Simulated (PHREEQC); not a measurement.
Ca(OH)2 is added in steps, without added water, to 1 kg of water holding 1.2 mmol/kgw HF, 10 mmol/kgw (CH3)4NF and 1.1 mmol/kgw H3PO4, at 25 °C. Oxygen is held at 0.21 atm. CO2 from the air is kept out. The run lets Fluorite, Portlandite, Hydroxyapatite, Fluorapatite precipitate or redissolve, and no other solid.

Base run: PHREEQC, ion-association model, wateq4f.dat. Each further column changes one thing. The table gives pH.

```csv
Ca(OH)2 added (mol),base,diluted 10-fold with water,H3PO4 left out,0.00014 mol/kgw Ca(OH)2 added,no solid may form
0,3.78,4.03,4.10,3.84,3.78
0.00425,11.56,11.84,11.82,11.59,11.53
0.007437,11.95,12.07,12.07,11.96,11.92
0.01169,12.19,12.25,12.26,12.19,12.16
0.01487,12.30,12.35,12.35,12.30,12.28
0.01912,12.41,12.44,12.45,12.41,12.39
0.02231,12.47,12.47,12.51,12.48,12.46
0.02656,12.51,12.47,12.51,12.51,12.53
0.02975,12.51,12.47,12.51,12.51,12.57
0.034,12.51,12.47,12.51,12.51,12.63
```

(CH3)4N+ isn't in the database: it is added as a free cation with an ion size of 4 Å. H3PO4, which wateq4f.dat lacks, is added to it with the constant of phreeqc.dat. In at least one series the solution becomes supersaturated in solids that the run did not let form, among them Fluorite, Portlandite, Hydroxyapatite, Fluorapatite. Solids allowed in the column 'H3PO4 left out': Fluorite, Portlandite.
